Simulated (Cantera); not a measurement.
# Pb + NH₃ + CO (metals in furnace atmospheres)

Input: 1 mol Pb, 0.32 mol NH₃, 0.36 mol CO, equilibrated at 0.0100 bar.

These are equilibrium values from Cantera (NASA tables, ideal gas, pure condensed phases), not measurements of a reactor. Candidate condensed phases: C, C₆H₆, C₇H₈, C₈H₁₈, H₂O, Pb, PbO, PbO₂, Pb₃O₄; 139 gas species. The numbers say what is thermodynamically allowed, not how fast it happens.

```json
[
 {"T (°C)": "950", "x Pb": "0.0908", "x H₂": "0.436", "x CO": "0.327", "x N₂": "0.145", "x H": "1.99e-6", "x Pb₂": "4.26e-6", "n Pb(l)": "0.900"},
 {"T (°C)": "1050", "x Pb": "0.352", "x H₂": "0.311", "x CO": "0.233", "x N₂": "0.104", "x H": "8.85e-6", "x Pb₂": "4.07e-5", "n Pb(l)": "0.458"},
 {"T (°C)": "1150", "x Pb": "0.500", "x H₂": "0.240", "x CO": "0.180", "x N₂": "0.0800", "x H": "3.25e-5", "x Pb₂": "5.57e-5", "n Pb(l)": "0"},
 {"T (°C)": "1250", "x Pb": "0.500", "x H₂": "0.240", "x CO": "0.180", "x N₂": "0.0800", "x H": "0.000113", "x Pb₂": "3.96e-5", "n Pb(l)": "0"},
 {"T (°C)": "1350", "x Pb": "0.500", "x H₂": "0.240", "x CO": "0.180", "x N₂": "0.0800", "x H": "0.000338", "x Pb₂": "2.93e-5", "n Pb(l)": "0"},
 {"T (°C)": "1450", "x Pb": "0.500", "x H₂": "0.239", "x CO": "0.180", "x N₂": "0.0800", "x H": "0.000892", "x Pb₂": "2.24e-5", "n Pb(l)": "0"},
 {"T (°C)": "1550", "x Pb": "0.499", "x H₂": "0.239", "x CO": "0.180", "x N₂": "0.0799", "x H": "0.00212", "x Pb₂": "1.76e-5", "n Pb(l)": "0"},
 {"T (°C)": "1650", "x Pb": "0.499", "x H₂": "0.237", "x CO": "0.180", "x N₂": "0.0798", "x H": "0.00459", "x Pb₂": "1.41e-5", "n Pb(l)": "0"},
 {"T (°C)": "1750", "x Pb": "0.498", "x H₂": "0.234", "x CO": "0.179", "x N₂": "0.0796", "x H": "0.00919", "x Pb₂": "1.15e-5", "n Pb(l)": "0"}
]
```
x: gas mole fraction; n: condensed amount in mol.

From 950 °C to 1050 °C the condensed part is Pb(l). From 1150 °C to 1750 °C nothing is condensed. The main Pb-bearing gas is Pb throughout.
